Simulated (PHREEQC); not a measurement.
Part of a PHREEQC output (ion-association model, wateq4f.dat) (species under 1e-09 mol/kgw left out):

```
Initial solution 1.

-----------------------------Solution composition------------------------------

	Elements           Molality       Moles

	Ca                9.130e-03   9.130e-03
	Cl                1.820e-02   1.820e-02
	Cu(2)             3.800e-05   3.800e-05
	Fe(3)             4.210e-03   4.210e-03
	K                 7.030e-03   7.030e-03
	Mg                5.130e-04   5.130e-04
	Na                1.150e-01   1.150e-01
	S(6)              6.660e-02   6.660e-02

----------------------------Description of solution----------------------------

                                       pH  =   3.050
                                       pe  =  10.200
                        Activity of water  =   0.997
                 Ionic strength (mol/kgw)  =   1.801e-01
                       Mass of water (kg)  =   1.000e+00
                 Total alkalinity (eq/kg)  =  -1.075e-02
                       Temperature (°C)  =  20.00
                  Electrical balance (eq)  =   4.951e-03
 Percent error, 100*(Cat-|An|)/(Cat+|An|)  =   1.96
                               Iterations  =   7
                                  Total H  = 1.110155e+02
                                  Total O  = 5.577298e+01

----------------------------Distribution of species----------------------------

                                               Log       Log       Log    mole V
   Species          Molality    Activity  Molality  Activity     Gamma  cm³/mol

   H+              1.110e-03   8.913e-04    -2.955    -3.050    -0.095      0.00
   H2O             5.551e+01   9.965e-01     1.744    -0.002     0.000     18.05
Ca            9.130e-03
   Ca+2            4.816e-03   1.607e-03    -2.317    -2.794    -0.477     (0)
   CaSO4           4.285e-03   4.466e-03    -2.368    -2.350     0.018     (0)
   CaHSO4+         2.920e-05   2.198e-05    -4.535    -4.658    -0.123     (0)
Cl            1.820e-02
   Cl-             1.818e-02   1.312e-02    -1.740    -1.882    -0.142     (0)
   FeCl+2          1.610e-05   5.018e-06    -4.793    -5.299    -0.506     (0)
   FeCl2+          4.591e-07   3.456e-07    -6.338    -6.461    -0.123     (0)
   CuCl+           2.505e-07   1.823e-07    -6.601    -6.739    -0.138     (0)
   CuCl2           1.167e-09   1.216e-09    -8.933    -8.915     0.018     (0)
Cu(2)         3.800e-05
   Cu+2            1.945e-05   6.622e-06    -4.711    -5.179    -0.468     (0)
   CuSO4           1.830e-05   1.907e-05    -4.738    -4.720     0.018     (0)
   CuCl+           2.505e-07   1.823e-07    -6.601    -6.739    -0.138     (0)
   CuCl2           1.167e-09   1.216e-09    -8.933    -8.915     0.018     (0)
Fe(3)         4.210e-03
   FeSO4+          2.850e-03   2.130e-03    -2.545    -2.672    -0.127     (0)
   Fe(SO4)2-       8.864e-04   6.672e-04    -3.052    -3.176    -0.123     (0)
   FeOH+2          2.555e-04   7.962e-05    -3.593    -4.099    -0.506     (0)
   Fe+3            1.073e-04   1.488e-05    -3.970    -4.827    -0.858     (0)
   Fe(OH)2+        3.224e-05   2.431e-05    -4.492    -4.614    -0.123     (0)
   Fe2(OH)2+4      1.982e-05   2.105e-07    -4.703    -6.677    -1.974     (0)
   FeCl+2          1.610e-05   5.018e-06    -4.793    -5.299    -0.506     (0)
   FeHSO4+2        1.592e-05   5.111e-06    -4.798    -5.291    -0.493     (0)
   Fe3(OH)4+5      2.074e-06   1.710e-09    -5.683    -8.767    -3.084     (0)
   FeCl2+          4.591e-07   3.456e-07    -6.338    -6.461    -0.123     (0)
   Fe(OH)3         2.691e-09   2.805e-09    -8.570    -8.552     0.018     (0)
K             7.030e-03
   K+              6.450e-03   4.655e-03    -2.190    -2.332    -0.142     (0)
   KSO4-           5.798e-04   4.372e-04    -3.237    -3.359    -0.123     (0)
Mg            5.130e-04
   MgSO4           2.592e-04   2.702e-04    -3.586    -3.568     0.018     (0)
   Mg+2            2.538e-04   8.995e-05    -3.596    -4.046    -0.450     (0)
Na            1.150e-01
   Na+             1.074e-01   8.066e-02    -0.969    -1.093    -0.124     (0)
   NaSO4-          7.583e-03   5.718e-03    -2.120    -2.243    -0.123     (0)
S(6)          6.660e-02
   SO4-2           4.766e-02   1.461e-02    -1.322    -1.835    -0.514     (0)
   NaSO4-          7.583e-03   5.718e-03    -2.120    -2.243    -0.123     (0)
   CaSO4           4.285e-03   4.466e-03    -2.368    -2.350     0.018     (0)
   FeSO4+          2.850e-03   2.130e-03    -2.545    -2.672    -0.127     (0)
   HSO4-           1.542e-03   1.138e-03    -2.812    -2.944    -0.132     (0)
   Fe(SO4)2-       8.864e-04   6.672e-04    -3.052    -3.176    -0.123     (0)
   KSO4-           5.798e-04   4.372e-04    -3.237    -3.359    -0.123     (0)
   MgSO4           2.592e-04   2.702e-04    -3.586    -3.568     0.018     (0)
   CaHSO4+         2.920e-05   2.198e-05    -4.535    -4.658    -0.123     (0)
   CuSO4           1.830e-05   1.907e-05    -4.738    -4.720     0.018     (0)
   FeHSO4+2        1.592e-05   5.111e-06    -4.798    -5.291    -0.493     (0)

------------------------------Saturation indices-------------------------------

  Phase               SI** log IAP   log K(293 K,   1 atm)

  Antlerite       -13.47     -5.18    8.29  Cu3(OH)4SO4
  Atacamite       -10.67     -3.09    7.57  Cu2(OH)3Cl
  Brochantite     -19.60     -4.26   15.34  Cu4(OH)6SO4
  Brucite         -15.13      2.05   17.18  Mg(OH)2
  Chalcanthite     -4.36     -7.02   -2.66  CuSO4:5H2O
  Cu(OH)2          -7.91      0.92    8.83  Cu(OH)2
  CuOCuSO4        -18.07     -6.09   11.97  CuO:CuSO4
  CuSO4           -10.25     -7.01    3.24  CuSO4
  Epsomite         -3.72     -5.89   -2.18  MgSO4:7H2O
  Fe(OH)2.7Cl.3     5.88      2.84   -3.04  Fe(OH)2.7Cl0.3
  Fe(OH)3(a)       -0.57      4.32    4.89  Fe(OH)3
  Goethite          5.14      4.32   -0.82  FeOOH
  Gypsum           -0.05     -4.63   -4.58  CaSO4:2H2O
  H2(g)           -26.50    -29.63   -3.13  H2
  H2O(g)           -1.64     -0.00    1.64  H2O
  Halite           -4.55     -2.98    1.57  NaCl
  Hematite         12.26      8.64   -3.62  Fe2O3
  Jarosite(ss)      7.53     -2.30   -9.83  (K0.77Na0.03H0.2)Fe3(SO4)2(OH)6
  Jarosite-K        6.62     -2.19   -8.82  KFe3(SO4)2(OH)6
  Jarosite-Na       3.87     -0.96   -4.83  NaFe3(SO4)2(OH)6
  JarositeH         1.79     -2.91   -4.70  (H3O)Fe3(SO4)2(OH)6
  Langite         -21.55     -4.26   17.29  Cu4(OH)6SO4:H2O
  Maghemite         2.25      8.64    6.39  Fe2O3
  Melanothallite  -12.83     -8.94    3.88  CuCl2
  Mirabilite       -2.69     -4.04   -1.35  Na2SO4:10H2O
  O2(g)           -31.91    -34.77   -2.85  O2
  Portlandite     -19.88      3.30   23.19  Ca(OH)2
  Tenorite         -6.89      0.92    7.81  CuO
  Thenardite       -3.85     -4.02   -0.17  Na2SO4

**For a gas, SI = log10(fugacity). Fugacity = pressure * phi / 1 atm.
  For ideal gases, phi = 1.
```

Q: What share of the S does its main species hold, and what mean charge does dissolved S carry?

A: SO4-2 holds 72 % of the S; over all its species the charge per S is -1.55.

No solid was allowed to form. Examples of supersaturated solids here: Jarosite-K, Jarosite-Na. Others may be too. Rows of some solids may be left out of the saturation table.
